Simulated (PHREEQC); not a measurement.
Predominance of As at 25 °C: total As 0.002 mol/kgw, Cl 0.0018, in an inert sodium salt; pH is set by adding NaOH or an inert acid, and the ionic strength runs from 0.012 to 0.16 mol/kgw over the map. No CO2 enters from the air. The second axis is pe, inside the stability field of water, with full redox equilibrium. Solids allowed: Arsenolite, As_native. Others were left out.  Each point names the form that holds most of the As.

Model: ion-association model, wateq4f.dat, run in PHREEQC.

Q: At pe = -3, how does the predominant form change with pH (grid from 4 to 13, step 1)?

A: As_native (solid) at pH 4 to 6; H3AsO3 (aq) at pH 7 to 8; HAsO4-2 at pH 9 to 11; AsO4-3 at pH 12 to 13.

Q: At pe = -8, how does the predominant form change with pH (grid from 9 to 13, step 1)?

A: As_native (solid) at pH 9 to 10; H2AsO3- at pH 11; AsO4-3 at pH 12 to 13.

Phases and species missing from the database can't appear, and slow reactions may keep a real system off this map.  Bromine and chlorine redox is not in the database.
